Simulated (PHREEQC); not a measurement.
Part of a PHREEQC output (ion-association model, phreeqc.dat) (species under 1e-09 mol/kgw left out):

```
Initial solution 1.

-----------------------------Solution composition------------------------------

	Elements           Molality       Moles

	C(4)              3.341e-02   3.341e-02  Equilibrium with CO2(g)
	Cl                2.800e-02   2.800e-02
	Cu(2)             9.700e-03   9.700e-03
	N(5)              1.940e-02   1.940e-02
	Na                6.600e-03   6.600e-03
	S(6)              3.300e-03   3.300e-03

----------------------------Description of solution----------------------------

                                       pH  =   1.650      Charge balance
                                       pe  =   4.000
    Specific Conductance (µS/cm,  25°C)  = 12202
                        Density (g/cm³)  =   0.99973
                               Volume (L)  =   1.00505
                        Activity of water  =   0.998
                 Ionic strength (mol/kgw)  =   6.145e-02
                       Mass of water (kg)  =   1.000e+00
                 Total alkalinity (eq/kg)  =  -2.800e-02
                       Total CO2 (mol/kg)  =   3.341e-02
                       Temperature (°C)  =  25.00
                  Electrical balance (eq)  =   8.682e-16
 Percent error, 100*(Cat-|An|)/(Cat+|An|)  =   0.00
                               Iterations  =  11
                                  Total H  = 1.110404e+02
                                  Total O  = 5.564444e+01

----------------------------Distribution of species----------------------------

                                               Log       Log       Log    mole V
   Species          Molality    Activity  Molality  Activity     Gamma  cm³/mol

   H+              2.648e-02   2.239e-02    -1.577    -1.650    -0.073      0.00
   H2O             5.551e+01   9.979e-01     1.744    -0.001     0.000     18.07
C(4)          3.341e-02
   CO2             3.336e-02   3.384e-02    -1.477    -1.471     0.006     34.43
   (CO2)2          2.072e-05   2.102e-05    -4.684    -4.677     0.006     68.87
   CuHCO3+         1.696e-06   1.373e-06    -5.770    -5.862    -0.092     (0)
   HCO3-           8.212e-07   6.708e-07    -6.086    -6.173    -0.088     25.03
   NaHCO3          1.990e-09   2.019e-09    -8.701    -8.695     0.006      1.80
Cl            2.800e-02
   Cl-             2.769e-02   2.217e-02    -1.558    -1.654    -0.097     18.28
   CuCl+           3.035e-04   2.437e-04    -3.518    -3.613    -0.095      0.86
   CuCl2           2.861e-06   2.901e-06    -5.544    -5.537     0.006     31.02
Cu(2)         9.700e-03
   Cu+2            8.928e-03   4.083e-03    -2.049    -2.389    -0.340    -26.07
   CuSO4           4.641e-04   4.707e-04    -3.333    -3.327     0.006     13.09
   CuCl+           3.035e-04   2.437e-04    -3.518    -3.613    -0.095      0.86
   CuCl2           2.861e-06   2.901e-06    -5.544    -5.537     0.006     31.02
   CuHCO3+         1.696e-06   1.373e-06    -5.770    -5.862    -0.092     (0)
   CuOH+           2.267e-09   1.820e-09    -8.645    -8.740    -0.095     (0)
N(5)          1.940e-02
   NO3-            1.940e-02   1.535e-02    -1.712    -1.814    -0.102     29.70
Na            6.600e-03
   Na+             6.581e-03   5.351e-03    -2.182    -2.272    -0.090     -1.18
   NaSO4-          1.853e-05   1.514e-05    -4.732    -4.820    -0.088     15.67
   NaHCO3          1.990e-09   2.019e-09    -8.701    -8.695     0.006      1.80
S(6)          3.300e-03
   HSO4-           1.519e-03   1.229e-03    -2.819    -2.910    -0.092     40.48
   SO4-2           1.299e-03   5.646e-04    -2.886    -3.248    -0.362     15.33
   CuSO4           4.641e-04   4.707e-04    -3.333    -3.327     0.006     13.09
   NaSO4-          1.853e-05   1.514e-05    -4.732    -4.820    -0.088     15.67

------------------------------Saturation indices-------------------------------

  Phase               SI** log IAP   log K(298 K,   1 atm)

  CO2(g)           -0.00     -1.47   -1.47  CO2	 Pressure   1.0 atm, phi 0.994
  H2(g)           -11.35    -14.45   -3.10  H2
  H2O(g)           -1.50     -0.00    1.50  H2O
  Halite           -5.50     -3.93    1.57  NaCl
  O2(g)           -60.59    -63.48   -2.89  O2

**For a gas, SI = log10(fugacity). Fugacity = pressure * phi / 1 atm.
  For ideal gases, phi = 1.
```

What share of the Cl does its main species hold, and what mean charge does dissolved Cl carry?

Cl- holds 99 % of the Cl; over all its species the charge per Cl is -0.98.

Precipitation was switched off in this run. Species that the database lacks are ignored. Rows of some solids may be left out of the saturation table. The pe isn't typed and stays at its default of 4, so the indices of metals, sulfur and redox gases mean little.
